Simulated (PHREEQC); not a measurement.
Model water analysis in mmol/kgw, 20 °C, pH 2.74, pe 11.1: Na 0.61; K 0.0621; Ca 1.69; Mg 4.84; Cl 9.8; S(6) 6.38; Cu(2) 0.0184; Ba 0.02.

Na is adjusted to close the charge balance.
Valence states are taken as typed.

Computed with PHREEQC (ion-association model, phreeqc.dat).

This is a speciation only: nothing precipitates in the calculation.

What ionic strength, specific conductance does the model give?

ionic strength 0.0290 mol/kgw; specific conductance 2380 µS/cm.

In which forms is K present?

K+ 98 %, KSO4- 1.5 % of the K.

The solution is supersaturated, for example in Barite, so a real one may precipitate; this is no full list.
